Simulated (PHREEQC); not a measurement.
Model water analysis in mmol/kgw, 25 °C, pH 2.57, pe 11.4:

```tsv
constituent	mmol/kgw
Na	16.8
K	1.47
Ca	2.32
Mg	6.04
Cl	10
S(6)	12
Cu(2)	0.00845
Ni	0.206
Fe(3)	0.0157
```

Cl is adjusted to close the charge balance.
Valence states are taken as typed.

Model: ion-association model, wateq4f.dat, run in PHREEQC.

Give the saturation index SI = log(IAP/K) of Fe(OH)3(a) (Fe(OH)3), Halite (NaCl), Jarosite-Na (NaFe3(SO4)2(OH)6), before anything precipitates. Which could form?

Fe(OH)3(a) -3.80; Halite -5.34; Jarosite-Na -5.86. All of them are undersaturated. (pH 2.57.)
